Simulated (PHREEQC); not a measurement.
3 mol of Pyrite (FeS2) reacts with 1 kg of water at 25 °C by the database's rate law, with log area 1 (m² per mol), exponents 0.67, 0.5 (O2) and -0.11 (H+). O2 is buffered at 0.21 atm. CO2 from the air is kept out. No other solid was allowed to form.

Base run: PHREEQC, ion-association model, phreeqc.dat. Each further column changes one thing. The table gives pH.

```csv
time (s),base,surface area ten times larger
12500,3.60,2.94
37500,3.26,?
50000,3.18,2.56
62500,3.12,?
87500,3.03,?
112500,2.97,2.32
125000,2.94,2.29
137500,2.91,2.26
162500,2.87,?
187500,2.83,2.17
200000,2.82,2.15
```

Task: Fill in the missing entries.

Result: 
- 37500, surface area ten times larger: 2.64
- 62500, surface area ten times larger: 2.49
- 87500, surface area ten times larger: 2.39
- 162500, surface area ten times larger: 2.21

In at least one series the solution becomes supersaturated in solids that the run did not let form, among them Fe(OH)3(a).
